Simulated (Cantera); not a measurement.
Cantera run, input and output.

```python
import numpy as np
import cantera as ct

gas = ct.Solution("gri30.yaml")
gas.TPX = 1725, 500000, {'C2H4': 1, 'O2': 4.17, 'N2': 15.7}
reactor = ct.IdealGasConstPressureReactor(gas, energy="on", clone=False)
net = ct.ReactorNet([reactor])
net.rtol, net.atol = 1e-08, 1e-16
show = ['C2H4', 'O2', 'CH3', 'HCO', 'NO']
times = np.geomspace(3e-06, 1, 16)

steps = ct.SolutionArray(gas, extra=["t"])
rows = []
print(f"{'t/s':>10s}{'T/K':>9s}{'P/Pa':>11s}" + "".join(f"{s:>11s}" for s in show))
for t in times:
    while net.time < t:
        t_next = net.step()
        steps.append(gas.state, t=t_next)
    rows.append([np.interp(t, steps.t, y) for y in (steps.T, steps.P, *steps(*show).X.T)])
    print(f"{t:10.3e}{rows[-1][0]:9.1f}{rows[-1][1]:11.4g}" + "".join(f"{x:11.3e}" for x in rows[-1][2:]))
rate = np.gradient(steps.T, steps.t)
print("integrator steps:", len(steps.t))
if steps.T.max() > steps.T[0] + 200:
    print(f"time of steepest temperature rise: {steps.t[rate.argmax()]:.4e} s")
gas.TPX = 1725, 500000, {'C2H4': 1, 'O2': 4.17, 'N2': 15.7}
gas.equilibrate("HP")
print(f"equilibrium (HP): T = {gas.T:.1f} K  " + "  ".join(f"{s} {gas[s].X[0]:.3e}" for s in show))
```

Result:

```
       t/s      T/K       P/Pa       C2H4         O2        CH3        HCO         NO
 3.000e-06   1794.7      5e+05  3.376e-02  1.834e-01  1.423e-03  1.687e-04  1.797e-08
 7.003e-06   2557.7      5e+05  6.020e-21  6.818e-02  1.871e-13  1.970e-07  1.014e-04
 1.635e-05   2777.6      5e+05  9.317e-24  6.412e-02  6.954e-15  7.667e-08  6.039e-04
 3.817e-05   2891.8      5e+05  6.414e-24  6.156e-02  6.692e-15  4.405e-08  2.046e-03
 8.910e-05   2900.7      5e+05  6.196e-24  5.986e-02  6.700e-15  4.113e-08  5.200e-03
 2.080e-04   2894.1      5e+05  6.208e-24  5.735e-02  6.646e-15  4.037e-08  1.074e-02
 4.856e-04   2886.5      5e+05  6.222e-24  5.453e-02  6.585e-15  3.953e-08  1.698e-02
 1.134e-03   2883.2      5e+05  6.230e-24  5.329e-02  6.559e-15  3.917e-08  1.971e-02
 2.646e-03   2882.9      5e+05  6.230e-24  5.320e-02  6.557e-15  3.915e-08  1.991e-02
 6.178e-03   2882.9      5e+05  6.230e-24  5.320e-02  6.557e-15  3.915e-08  1.991e-02
 1.442e-02   2882.9      5e+05  6.230e-24  5.320e-02  6.557e-15  3.915e-08  1.991e-02
 3.367e-02   2882.9      5e+05  6.230e-24  5.320e-02  6.557e-15  3.915e-08  1.991e-02
 7.860e-02   2882.9      5e+05  6.230e-24  5.320e-02  6.557e-15  3.915e-08  1.991e-02
 1.835e-01   2882.9      5e+05  6.230e-24  5.320e-02  6.557e-15  3.915e-08  1.991e-02
 4.284e-01   2882.9      5e+05  6.230e-24  5.320e-02  6.557e-15  3.915e-08  1.991e-02
 1.000e+00   2882.9      5e+05  6.230e-24  5.320e-02  6.557e-15  3.915e-08  1.991e-02
integrator steps: 1593
time of steepest temperature rise: 3.9099e-06 s
equilibrium (HP): T = 2882.9 K  C2H4 7.242e-24  O2 5.320e-02  CH3 9.131e-15  HCO 3.915e-08  NO 1.991e-02
```

Model: GRI-Mech 3.0 (53 species, 325 reactions), integrated in Cantera. GRI-Mech 3.0 was tuned for natural gas; its chemistry of ethylene as a main component is partial and can be far from experiment.
